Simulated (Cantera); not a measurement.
An isothermal, constant-pressure homogeneous reactor starts with 0.317 % C2H4, 0.742 % O2, 98.9 % N2, at 1000 K and 170000 Pa.

Computed with Cantera and GRI-Mech 3.0 (53 species, 325 reactions). GRI-Mech 3.0 was tuned for natural gas; its chemistry of ethylene as a main component is partial and can be far from experiment.

x: mole fraction; the columns are a selection and need not sum to one.

```tsv
t (s)	x C2H4	x O2	x C2H2	x HCN	x O	x C2H6	x OH
0.000200	0.00317	0.00742	8.16e-12	<1e-12	<1e-12	<1e-12	<1e-12
0.000537	0.00317	0.00742	2.19e-11	<1e-12	<1e-12	<1e-12	<1e-12
0.00144	0.00317	0.00742	5.87e-11	<1e-12	<1e-12	<1e-12	<1e-12
0.00386	0.00317	0.00742	1.57e-10	<1e-12	<1e-12	<1e-12	<1e-12
0.0104	0.00317	0.00742	4.22e-10	<1e-12	<1e-12	<1e-12	<1e-12
0.0278	0.00317	0.00742	1.13e-9	<1e-12	<1e-12	<1e-12	<1e-12
0.0746	0.00317	0.00742	3.04e-9	<1e-12	<1e-12	<1e-12	<1e-12
0.200	0.00317	0.00742	8.16e-9	<1e-12	<1e-12	<1e-12	<1e-12
0.537	0.00317	0.00742	2.19e-8	<1e-12	<1e-12	<1e-12	<1e-12
1.44	6.32e-6	0.000864	3.05e-7	1.40e-10	7.33e-8	9.48e-7	5.01e-8
3.86	8.49e-8	5.46e-5	1.24e-8	1.40e-10	4.11e-9	2.34e-8	4.05e-9
10.4	1.04e-7	1.14e-5	4.69e-8	1.38e-10	1.91e-10	1.06e-8	6.29e-10
27.8	…	…	…	1.38e-10	1.52e-11	…	1.79e-10
74.6	8.40e-8	8.68e-7	1.01e-7	1.38e-10	1.38e-12	1.48e-9	5.69e-11
200	7.89e-8	2.64e-7	1.08e-7	1.38e-10	<1e-12	6.46e-10	1.91e-11
```

**Question.** Complete the blanks.

**Answer.** 
- 27.8, x C2H4: 9.48e-8
- 27.8, x O2: 3.03e-6
- 27.8, x C2H2: 8.11e-8
- 27.8, x C2H6: 4.06e-9
